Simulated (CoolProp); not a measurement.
CF3OCH3 (HFE-143m) along the isotherm 391 K: density (kg/m³) from the reference equation and from simpler models built on Tc = 377.9 K, pc = 3645 kPa, ω = 0.289; each cubic takes its own stable root.

Model: reference Helmholtz-energy equation of state, Akasaka 2012, in CoolProp.

| p (kPa) | phase | reference |
|---|---|---|
| 450 | gas | 14.45 |
| 900 | gas | 30.26 |
| 1350 | gas | 47.80 |
| 1800 | gas | 67.53 |
| 2250 | gas | 90.22 |
| 2700 | gas | 117.1 |
| 3150 | gas | 150.4 |
| 3600 | gas | 195.1 |
| 4050 | supercritical | 265.2 |
| 4500 | supercritical | 405.5 |
| 4950 | supercritical | 564.5 |
| 5400 | supercritical | 636.3 |
| 5850 | supercritical | 676.5 |
| 6300 | supercritical | 704.7 |
| 6750 | supercritical | 726.6 |
| 7200 | supercritical | 744.7 |

**Question.** How far does each simpler model (van der Waals, Soave-Redlich-Kwong, Peng-Robinson) lie from the reference over these 16 states: mean and median of the absolute difference, and the worst?

**Answer.** 
- van der Waals: mean 12.9 %, median 4.9 %, worst -31.1 % at 391 K and 7200 kPa
- Soave-Redlich-Kwong: mean 10.8 %, median 6.8 %, worst -23.1 % at 391 K and 5400 kPa
- Peng-Robinson: mean 6.4 %, median 1.7 %, worst -16.2 % at 391 K and 5400 kPa
